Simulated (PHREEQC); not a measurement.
PHREEQC input (ion-association model, phreeqc.dat):

```
SOLUTION 1
  temp 48
  units mmol/kgw
  pH 7 charge
  S(-2) 0.59
  C(4) 0.14
  Na 0.14
END
```

Output (species under 1e-10 mol/kgw left out):

```
Initial solution 1.

-----------------------------Solution composition------------------------------

	Elements           Molality       Moles

	C(4)              1.400e-04   1.400e-04
	Na                1.400e-04   1.400e-04
	S(-2)             5.900e-04   5.900e-04

----------------------------Description of solution----------------------------

                                       pH  =   5.977      Charge balance
                                       pe  =   4.000
    Specific Conductance (µS/cm,  48°C)  = 24
                        Density (g/cm³)  =   0.98893
                               Volume (L)  =   1.01123
                        Activity of water  =   1.000
                 Ionic strength (mol/kgw)  =   1.411e-04
                       Mass of water (kg)  =   1.000e+00
                 Total alkalinity (eq/kg)  =   1.400e-04
                       Total CO2 (mol/kg)  =   1.400e-04
                       Temperature (°C)  =  48.00
                  Electrical balance (eq)  =  -1.272e-19
 Percent error, 100*(Cat-|An|)/(Cat+|An|)  =  -0.00
                               Iterations  =   6
                                  Total H  = 1.110136e+02
                                  Total O  = 5.550654e+01

----------------------------Distribution of species----------------------------

                                               Log       Log       Log    mole V
   Species          Molality    Activity  Molality  Activity     Gamma  cm³/mol

   H+              1.069e-06   1.054e-06    -5.971    -5.977    -0.006      0.00
   OH-             4.670e-08   4.604e-08    -7.331    -7.337    -0.006     -3.81
   H2O             5.551e+01   1.000e+00     1.744    -0.000     0.000     18.22
C(4)          1.400e-04
   CO2             9.350e-05   9.351e-05    -4.029    -4.029     0.000     35.56
   HCO3-           4.649e-05   4.583e-05    -4.333    -4.339    -0.006     25.64
   NaHCO3          3.152e-09   3.152e-09    -8.501    -8.501     0.000      1.80
   CO3-2           3.024e-09   2.856e-09    -8.519    -8.544    -0.025     -5.27
   (CO2)2          3.123e-10   3.123e-10    -9.505    -9.505     0.000     71.12
Na            1.400e-04
   Na+             1.400e-04   1.380e-04    -3.854    -3.860    -0.006     -0.61
   NaHCO3          3.152e-09   3.152e-09    -8.501    -8.501     0.000      1.80
S(-2)         5.900e-04
   H2S             4.955e-04   4.955e-04    -3.305    -3.305     0.000     37.23
   HS-             9.452e-05   9.317e-05    -4.024    -4.031    -0.006     21.10

------------------------------Saturation indices-------------------------------

  Phase               SI** log IAP   log K(321 K,   1 atm)

  CO2(g)           -2.33     -4.03   -1.69  CO2
  H2(g)           -20.06    -23.20   -3.14  H2
  H2O(g)           -0.96     -0.00    0.96  H2O
  H2S(g)           -2.06    -10.01   -7.95  H2S
  O2(g)           -36.07    -39.10   -3.02  O2
  Sulfur           12.27     16.65    4.38  S

**For a gas, SI = log10(fugacity). Fugacity = pressure * phi / 1 atm.
  For ideal gases, phi = 1.
```

Precipitation was switched off in this run. Away from 25 °C the constants follow the database's enthalpies or fits; those with neither stay at their 25 °C values. Rows of some solids may be left out of the saturation table. The pe isn't typed and stays at its default of 4, so the indices of metals, sulfur and redox gases mean little. Solids whose constants lack an enthalpy keep their 25 °C log K in the table.
